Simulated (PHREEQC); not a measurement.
PHREEQC input (ion-association model, wateq4f.dat):

```
SOLUTION 1
  temp 20
  units mol/kgw
  pH 7 charge
  F 0.6738
  N(-3) 0.2346
  Si 0.0023
END
```

Output:

```
Initial solution 1.

-----------------------------Solution composition------------------------------

	Elements           Molality       Moles

	F                 6.738e-01   6.738e-01
	N(-3)             2.346e-01   2.346e-01
	Si                2.300e-03   2.300e-03

----------------------------Description of solution----------------------------

                                       pH  =   2.894      Charge balance
                                       pe  =   4.000
                        Activity of water  =   0.988
                 Ionic strength (mol/kgw)  =   2.385e-01
                       Mass of water (kg)  =   1.000e+00
                 Total alkalinity (eq/kg)  =  -4.392e-01
                       Temperature (°C)  =  20.00
                  Electrical balance (eq)  =  -7.560e-13
 Percent error, 100*(Cat-|An|)/(Cat+|An|)  =  -0.00
                               Iterations  =  16
                                  Total H  = 1.123808e+02
                                  Total O  = 5.550622e+01

----------------------------Distribution of species----------------------------

                                               Log       Log       Log    mole V
   Species          Molality    Activity  Molality  Activity     Gamma  cm³/mol

   H+              1.612e-03   1.277e-03    -2.793    -2.894    -0.101      0.00
   OH-             7.561e-12   5.251e-12   -11.121   -11.280    -0.158     (0)
   H2O             5.551e+01   9.877e-01     1.744    -0.005     0.000     18.05
F             6.738e-01
   HF              1.632e-01   1.724e-01    -0.787    -0.763     0.024     (0)
   F-              1.417e-01   9.842e-02    -0.849    -1.007    -0.158     (0)
   HF2-            8.990e-02   6.244e-02    -1.046    -1.205    -0.158     (0)
   H2F2            8.764e-02   9.258e-02    -1.057    -1.033     0.024     (0)
   SiF6-2          2.300e-03   6.500e-04    -2.638    -3.187    -0.549     (0)
H(0)          2.299e-17
   H2              1.150e-17   1.214e-17   -16.939   -16.916     0.024     (0)
N(-3)         2.346e-01
   NH4+            2.346e-01   1.740e-01    -0.630    -0.759    -0.130     (0)
   NH3             5.421e-08   5.421e-08    -7.266    -7.266     0.000     (0)
O(0)          0.000e+00
   O2              0.000e+00   0.000e+00   -60.224   -60.201     0.024     (0)
Si            2.300e-03
   SiF6-2          2.300e-03   6.500e-04    -2.638    -3.187    -0.549     (0)
   H4SiO4          1.003e-16   1.059e-16   -15.999   -15.975     0.024     (0)
   H3SiO4-         1.445e-23   1.022e-23   -22.840   -22.991    -0.151     (0)
   H2SiO4-2        1.319e-33   3.892e-34   -32.880   -33.410    -0.530     (0)

------------------------------Saturation indices-------------------------------

  Phase               SI** log IAP   log K(293 K,   1 atm)

  Chalcedony      -12.35    -15.96   -3.61  SiO2
  Cristobalite    -12.31    -15.96   -3.66  SiO2
  H2(g)           -13.79    -16.92   -3.13  H2
  H2O(g)           -1.65     -0.01    1.64  H2O
  NH3(g)           -9.14     -7.27    1.87  NH3
  O2(g)           -57.35    -60.20   -2.85  O2
  Quartz          -11.91    -15.96   -4.06  SiO2
  Silicagel       -12.89    -15.96   -3.07  SiO2
  SiO2(a)         -13.21    -15.96   -2.75  SiO2

**For a gas, SI = log10(fugacity). Fugacity = pressure * phi / 1 atm.
  For ideal gases, phi = 1.
```

No solid was allowed to form. Species that the database lacks are ignored. wateq4f.dat counts part of the HF as a dimer, H2F2, which phreeqc.dat doesn't know; its constant is uncertain. SiF6-2 is the database's only silicon fluoride. Rows of some solids may be left out of the saturation table. The pe isn't typed and stays at its default of 4, so the indices of metals, sulfur and redox gases mean little.
